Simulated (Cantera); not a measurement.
Cantera run:

```python
import numpy as np
import cantera as ct

gas_names = """
    C CN CO CO2 C2 CCN CNC C2N2 C2O C3 C3O2 C4 C4N2 C5 N NCO NO NO2 NO3 N2 N2O O O2 O3 Si SiC SiC2 SiN
    SiO SiO2 Si2 Si2C Si2N Si3
""".split()
cond_names = """
    C(gr) Si(cr) Si(L) SiC(b) SiO2(Lqz) SiO2(hqz) SiO2(L) Si2N2O(s) Si3N4(a)
""".split()


def load(file, names, dense=False):
    # The tables refer to 1 bar. Condensed volumes are neglected.
    table = {s.name: s for s in ct.Species.list_from_file(file)}
    out = []
    for n in names:
        d = dict(table[n].input_data)
        d["thermo"] = dict(d["thermo"], **{"reference-pressure": 1e5})
        if dense:
            d["equation-of-state"] = {"model": "constant-volume", "density": "1e6 g/cm^3"}
        out.append(ct.Species.from_dict(d))
    return out


gas = ct.Solution(thermo="ideal-gas", species=load("nasa_gas.yaml", gas_names))
cond = {s.name: ct.Solution(thermo="fixed-stoichiometry", species=[s], name=s.name)
        for s in load("nasa_condensed.yaml", cond_names, dense=True)}
atoms = {
    'SiC': {'Si': 1, 'C': 1},
    'CO2': {'C': 1, 'O': 2},
    'N2': {'N': 2},
}
top_T = {'C(gr)': 4500, 'SiC(b)': 3050, 'Si2N2O(s)': 2100, 'Si3N4(a)': 2400}  # K; cautious upper limits of use, not melting points


def equilibrate(T, P, feed):
    n = {}
    for name, mol in feed.items():
        for a, k in atoms[name].items():
            n[a] = n.get(a, 0.0) + k * mol
    gas.TPX = T, P, n
    mass = sum(n.values()) * gas.mean_molecular_weight
    gas.equilibrate("TP")
    valid = [c for c in cond.values() if c.min_temp <= T <= top_T.get(c.name, c.max_temp)]
    mix = ct.Mixture([(gas, mass / gas.mean_molecular_weight)] + [(c, 0.0) for c in valid])
    mix.T, mix.P = T, P
    mix.equilibrate("TP", solver="vcs", rtol=1e-11, max_steps=5000)
    return mix


results = []
feed = {'SiC': 1, 'CO2': 0.11, 'N2': 35}  # mol
P = 1333.22  # Pa
for T in [1275, 1325, 1375, 1425, 1475, 1525, 1575, 1625, 1675, 1725, 1775, 1825, 1875, 1925]:
    mix = equilibrate(T, P, feed)
    results.append((T, P, feed, dict(zip(mix.species_names, mix.species_moles))))
    x = sorted(zip(gas.X, gas.species_names), reverse=True)
    print(f"T = {T:g} K  P = {P:g} Pa  gas = {mix.phase_moles(0):.4g} mol")
    print("   x: " + "  ".join(f"{s} {v:.3e}" for v, s in x if v > 0.0001))
    print("   condensed (mol): " + ("  ".join(f"{mix.phase(i).name} {mix.phase_moles(i):.4g}"
          for i in range(1, mix.n_phases) if mix.phase_moles(i) > 1e-12) or "none"))
```

Result:

```
T = 1275 K  P = 1333.22 Pa  gas = 34.41 mol
   x: N2 1.000e+00
   condensed (mol): C(gr) 1.109  Si2N2O(s) 0.2195  Si3N4(a) 0.187
T = 1325 K  P = 1333.22 Pa  gas = 34.41 mol
   x: N2 1.000e+00
   condensed (mol): C(gr) 1.108  Si2N2O(s) 0.2183  Si3N4(a) 0.1878
T = 1375 K  P = 1333.22 Pa  gas = 34.41 mol
   x: N2 9.999e-01  CO 1.456e-04
   condensed (mol): C(gr) 1.105  Si2N2O(s) 0.215  Si3N4(a) 0.19
T = 1425 K  P = 1333.22 Pa  gas = 34.85 mol
   x: N2 9.991e-01  CO 9.473e-04
   condensed (mol): C(gr) 0.4509  SiC(b) 0.6261  Si2N2O(s) 0.1869
T = 1475 K  P = 1333.22 Pa  gas = 35.15 mol
   x: N2 9.948e-01  CO 5.213e-03
   condensed (mol): SiC(b) 0.9268  Si2N2O(s) 0.03642
T = 1525 K  P = 1333.22 Pa  gas = 35.15 mol
   x: N2 9.948e-01  CO 5.201e-03
   condensed (mol): SiC(b) 0.9272  Si2N2O(s) 0.03565
T = 1575 K  P = 1333.22 Pa  gas = 35.15 mol
   x: N2 9.947e-01  CO 5.161e-03  SiO 1.614e-04
   condensed (mol): SiC(b) 0.9286  Si2N2O(s) 0.03288
T = 1625 K  P = 1333.22 Pa  gas = 35.17 mol
   x: N2 9.944e-01  CO 5.030e-03  SiO 5.484e-04
   condensed (mol): SiC(b) 0.9331  Si2N2O(s) 0.0238
T = 1675 K  P = 1333.22 Pa  gas = 35.22 mol
   x: N2 9.937e-01  CO 4.687e-03  SiO 1.559e-03
   condensed (mol): SiC(b) 0.9449
T = 1725 K  P = 1333.22 Pa  gas = 35.22 mol
   x: N2 9.937e-01  CO 4.691e-03  SiO 1.555e-03
   condensed (mol): SiC(b) 0.9448
T = 1775 K  P = 1333.22 Pa  gas = 35.22 mol
   x: N2 9.937e-01  CO 4.700e-03  SiO 1.546e-03
   condensed (mol): SiC(b) 0.9444
T = 1825 K  P = 1333.22 Pa  gas = 35.22 mol
   x: N2 9.937e-01  CO 4.721e-03  SiO 1.525e-03
   condensed (mol): SiC(b) 0.9437
T = 1875 K  P = 1333.22 Pa  gas = 35.23 mol
   x: N2 9.936e-01  CO 4.767e-03  SiO 1.478e-03  Si 1.532e-04
   condensed (mol): SiC(b) 0.942
T = 1925 K  P = 1333.22 Pa  gas = 35.23 mol
   x: N2 9.934e-01  CO 4.859e-03  SiO 1.385e-03  Si 3.248e-04
   condensed (mol): SiC(b) 0.9385
```

Equilibrium computed with Cantera from the NASA thermochemical tables; the gas is ideal and each condensed phase is pure. N2 is the only nitrogen source here; it is nearly inert below about 1500 K, so the nitride shown seldom forms there in practice. Mutual solubility and eutectic melting of coexisting phases are not modelled. The tables' values for SiN are old estimates; treat these amounts as uncertain.
